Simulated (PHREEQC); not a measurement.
Make-up at 25 °C: 1.8 mol/kgw NaCl, 0.86 mol/kgw KCl, 0.0015 mol/kgw H4SiO4 and 0.026 mol/kgw KOH. Closed to the air; pH follows from the charge balance.

Computed with PHREEQC (Pitzer model, pitzer.dat).

Question: Give the saturation index SI = log(IAP/K) of SiO2(a) (SiO2), Halite (NaCl), Sylvite (KCl), before anything precipitates. Which could form?

Answer: SiO2(a) -3.51; Halite -1.26; Sylvite -0.98. All of them are undersaturated. (pH 12.13.)

In brines, pH and single-ion activities rest on the MacInnes convention.
